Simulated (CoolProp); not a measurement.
A single-stage vapour-compression cycle with the fluid: evaporating at 293.15 K (dew point), condensing at 340.15 K (bubble point), superheat 5 K, subcooling 2 K, compressor efficiency 0.85, no pressure losses. The same conditions are run with several fluids, on thermodynamics alone (safety and materials aside).

Computed with CoolProp (reference Helmholtz-energy equation of state of each fluid (R1234ze(Z): Akasaka 2019; c-C4F8 (RC318): Platzer 1990; R1224YDZ: Akasaka 2023; n-perfluorobutane: Gao 2022; the fluoroketone C6F12O (FK-5-1-12): McLinden 2015; tetrahydrofuran: Fiedler 2023)). The equations of Platzer and Polt are older, rougher fits.

```
fluid                                cooling COP  pressure ratio  discharge temperature (K)  refrigerating effect (kJ/kg)  volumetric capacity (kJ/m³)
-----------------------------------  -----------  --------------  -------------------------  ----------------------------  ---------------------------
R1234ze(Z)                                  4.36            4.18                      349.1                           154                         1120
c-C4F8 (RC318)                              3.49            3.75                      340.2                          58.1                         1360
R1224YDZ                                       ?            4.31                      341.4                             ?                          912
n-perfluorobutane                           3.07            3.77                      340.1                             ?                            ?
the fluoroketone C6F12O (FK-5-1-12)         3.50            5.57                      340.2                          50.3                          215
tetrahydrofuran                             4.73            6.07                      365.8                           374                          189
```

### Question
Fill in the missing entries.

### Answer

- R1224YDZ, cooling COP: 4.24
- R1224YDZ, refrigerating effect (kJ/kg): 117
- n-perfluorobutane, refrigerating effect (kJ/kg): 41.1
- n-perfluorobutane, volumetric capacity (kJ/m³): 976

The compression ends wet for: c-C4F8 (RC318); n-perfluorobutane; the fluoroketone C6F12O (FK-5-1-12).
